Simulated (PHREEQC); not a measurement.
# Hard or scaling water (model solution)

Make-up at 25 °C: 0.0029 mol CaSO4, 0.000132 mol Na2SO4 and 3.3e-05 mol MgSO4 per kg of water. Closed to the air; pH follows from the charge balance.

Model: ion-association model, wateq4f.dat, run in PHREEQC.

### Question
Give the saturation index SI = log(IAP/K) of Gypsum (CaSO4:2H2O), Epsomite (MgSO4:7H2O), before anything precipitates. Which could form?

### Answer
Gypsum -0.99; Epsomite -5.39. All of them are undersaturated.

A positive SI says that a solid can form, not how fast.
